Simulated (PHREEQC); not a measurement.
Part of a PHREEQC output (ion-association model, phreeqc.dat) (species under 1e-09 mol/kgw left out):

```
Initial solution 1.

-----------------------------Solution composition------------------------------

	Elements           Molality       Moles

	B                 1.000e-03   1.000e-03
	K                 8.700e-02   8.700e-02
	Si                1.400e-04   1.400e-04

----------------------------Description of solution----------------------------

                                       pH  =  13.167      Charge balance
                                       pe  =   4.000
    Specific Conductance (µS/cm,  15°C)  = 15436
                        Density (g/cm³)  =   1.00363
                               Volume (L)  =   1.00130
                        Activity of water  =   0.997
                 Ionic strength (mol/kgw)  =   8.707e-02
                       Mass of water (kg)  =   1.000e+00
                 Total alkalinity (eq/kg)  =   8.700e-02
                       Temperature (°C)  =  15.00
                  Electrical balance (eq)  =  -9.359e-13
 Percent error, 100*(Cat-|An|)/(Cat+|An|)  =  -0.00
                               Iterations  =  12
                                  Total H  = 1.111006e+02
                                  Total O  = 5.559557e+01

----------------------------Distribution of species----------------------------

                                               Log       Log       Log    mole V
   Species          Molality    Activity  Molality  Activity     Gamma  cm³/mol

   OH-             8.579e-02   6.649e-02    -1.067    -1.177    -0.111     -4.30
   H2O             5.551e+01   9.970e-01     1.744    -0.001     0.000     18.03
B             1.000e-03
   H2BO3-          9.999e-04   7.920e-04    -3.000    -3.101    -0.101     (0)
   H3BO3           1.108e-07   1.131e-07    -6.955    -6.947     0.009     38.36
K             8.700e-02
   K+              8.700e-02   6.763e-02    -1.060    -1.170    -0.109      8.84
Si            1.400e-04
   H3SiO4-         7.141e-05   5.584e-05    -4.146    -4.253    -0.107     27.87
   H2SiO4-2        6.856e-05   2.797e-05    -4.164    -4.553    -0.389     (0)
   H4SiO4          3.661e-08   3.735e-08    -7.436    -7.428     0.009     53.05

------------------------------Saturation indices-------------------------------

  Phase               SI** log IAP   log K(288 K,   1 atm)

  Chalcedony       -3.75     -7.43   -3.67  SiO2
  H2(g)           -34.37    -37.44   -3.07  H2
  H2O(g)           -1.77     -0.00    1.77  H2O
  O2(g)           -18.03    -20.84   -2.81  O2
  Quartz           -3.29     -7.43   -4.13  SiO2
  SiO2(a)          -4.63     -7.43   -2.80  SiO2

**For a gas, SI = log10(fugacity). Fugacity = pressure * phi / 1 atm.
  For ideal gases, phi = 1.
```

### Question
What share of the Si does its main species hold, and what mean charge does dissolved Si carry?

### Answer
H3SiO4- holds 51 % of the Si; over all its species the charge per Si is -1.49.

Precipitation was switched off in this run. Rows of some solids may be left out of the saturation table. The pe isn't typed and stays at its default of 4, so the indices of metals, sulfur and redox gases mean little. Solids whose constants lack an enthalpy keep their 25 °C log K in the table.
